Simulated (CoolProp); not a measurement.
The fluid at 293.15 K and 0.0134 MPa is compressed adiabatically to 0.0797 MPa with isentropic efficiency 0.7. The same conditions are run with several fluids, on thermodynamics alone (safety and materials aside).

Values from CoolProp's reference Helmholtz-energy equation of state of each fluid (R123: Younglove 1994; isohexane: Lemmon 2006; propylene: Lemmon 2013; 1-butene: Lemmon 2005; cyclopropane: Polt 1992). The equations of Platzer and Polt are older, rougher fits.

```tsv
fluid	work (kJ/kg)	final temperature (K)	final density (kg/m³)
R123	43.1	355.9	4.20
isohexane	74.3	337.8	2.54
propylene	165	390.8	1.04
1-butene	120	366.9	1.48
cyclopropane	167	400.2	1.01
```
